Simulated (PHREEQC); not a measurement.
Predominance of Cu at 25 °C: total Cu 3e-05 mol/kgw, in an inert sodium salt; pH is set by adding NaOH or an inert acid, and the ionic strength runs from 0.0011 to 0.43 mol/kgw over the map. No CO2 enters from the air. The second axis is log10 of total C(4) in mol/kgw; Cu is present as Cu(2), under 0.21 atm of O2. The run lets Tenorite, Malachite precipitate or redissolve, and no other solid.  Each point names the form that holds most of the Cu.

Equilibrium calculation in PHREEQC: ion-association model, wateq4f.dat.

Task: Which form predominates at each of these points? (1) pH 7.5, log total C(4) -4.67; (2) pH 5.5, log total C(4) -4.67; (3) pH 9, log total C(4) -4.33; (4) pH 7.5, log total C(4) -1.67; (5) pH 3.5, log total C(4) -3; (6) pH 8, log total C(4) -1.33.

Result: (1) Tenorite (solid); (2) Cu+2; (3) Tenorite (solid); (4) Malachite (solid); (5) Cu+2; (6) Malachite (solid).

Phases and species missing from the database can't appear, and slow reactions may keep a real system off this map.
